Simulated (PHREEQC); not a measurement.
Acid mine or pickling water

Model water analysis in mg/kgw, 25 °C, pH 2.03, pe 9.3: Na 272; K 48.2; Ca 175; Mg 11.8; Cl 25.2; S(6) as SO4 1550; Ni 4.2; B 0.072.

Valence states are taken as typed.

All values are PHREEQC results (ion-association model, wateq4f.dat), not measurements.

Give the saturation index SI = log(IAP/K) of Gypsum (CaSO4:2H2O), Epsomite (MgSO4:7H2O), before anything precipitates. Which could form?

Gypsum -0.59; Epsomite -4.00. All of them are undersaturated. (pH 2.03.)

A positive SI says that a solid can form, not how fast.
